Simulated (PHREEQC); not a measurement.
PHREEQC input (ion-association model, wateq4f.dat):

```
SOLUTION 1
  temp 20
  units mol/kgw
  pH 7 charge
  F 0.0342
  Na 0.033
  Si 3.4e-07
  S(6) 0.14
END
```

Output (species under 1e-08 mol/kgw left out):

```
Initial solution 1.

-----------------------------Solution composition------------------------------

	Elements           Molality       Moles

	F                 3.420e-02   3.420e-02
	Na                3.300e-02   3.300e-02
	S(6)              1.400e-01   1.400e-01
	Si                3.400e-07   3.400e-07

----------------------------Description of solution----------------------------

                                       pH  =   0.960      Charge balance
                                       pe  =   4.000
                        Activity of water  =   0.994
                 Ionic strength (mol/kgw)  =   1.972e-01
                       Mass of water (kg)  =   1.000e+00
                 Total alkalinity (eq/kg)  =  -2.812e-01
                       Temperature (°C)  =  20.00
                  Electrical balance (eq)  =  -1.107e-16
 Percent error, 100*(Cat-|An|)/(Cat+|An|)  =  -0.00
                               Iterations  =  12
                                  Total H  = 1.112936e+02
                                  Total O  = 5.606622e+01

----------------------------Distribution of species----------------------------

                                               Log       Log       Log    mole V
   Species          Molality    Activity  Molality  Activity     Gamma  cm³/mol

   H+              1.370e-01   1.095e-01    -0.863    -0.960    -0.097      0.00
   H2O             5.551e+01   9.942e-01     1.744    -0.003     0.000     18.05
F             3.420e-02
   HF              2.854e-02   2.987e-02    -1.544    -1.525     0.020     (0)
   H2F2            2.655e-03   2.778e-03    -2.576    -2.556     0.020     (0)
   F-              2.800e-04   1.988e-04    -3.553    -3.702    -0.149     (0)
   HF2-            3.077e-05   2.184e-05    -4.512    -4.661    -0.149     (0)
   NaF             2.586e-06   2.706e-06    -5.587    -5.568     0.020     (0)
   SiF6-2          3.400e-07   1.027e-07    -6.469    -6.989    -0.520     (0)
Na            3.300e-02
   Na+             3.170e-02   2.366e-02    -1.499    -1.626    -0.127     (0)
   NaSO4-          1.293e-03   9.678e-04    -2.888    -3.014    -0.126     (0)
   NaF             2.586e-06   2.706e-06    -5.587    -5.568     0.020     (0)
S(6)          1.400e-01
   HSO4-           1.103e-01   8.069e-02    -0.957    -1.093    -0.136     (0)
   SO4-2           2.842e-02   8.430e-03    -1.546    -2.074    -0.528     (0)
   NaSO4-          1.293e-03   9.678e-04    -2.888    -3.014    -0.126     (0)
Si            3.400e-07
   SiF6-2          3.400e-07   1.027e-07    -6.469    -6.989    -0.520     (0)

------------------------------Saturation indices-------------------------------

  Phase               SI** log IAP   log K(293 K,   1 atm)

  Chalcedony       -7.71    -11.33   -3.61  SiO2
  Cristobalite     -7.67    -11.33   -3.66  SiO2
  H2(g)            -9.92    -13.05   -3.13  H2
  H2O(g)           -1.64     -0.00    1.64  H2O
  Mirabilite       -4.00     -5.35   -1.35  Na2SO4:10H2O
  O2(g)           -65.07    -67.93   -2.85  O2
  Quartz           -7.27    -11.33   -4.06  SiO2
  Silicagel        -8.25    -11.33   -3.07  SiO2
  SiO2(a)          -8.57    -11.33   -2.75  SiO2
  Thenardite       -5.15     -5.33   -0.17  Na2SO4

**For a gas, SI = log10(fugacity). Fugacity = pressure * phi / 1 atm.
  For ideal gases, phi = 1.
```

Precipitation was switched off in this run. wateq4f.dat counts part of the HF as a dimer, H2F2, which phreeqc.dat doesn't know; its constant is uncertain. SiF6-2 is the database's only silicon fluoride. Rows of some solids may be left out of the saturation table. The pe isn't typed and stays at its default of 4, so the indices of metals, sulfur and redox gases mean little.
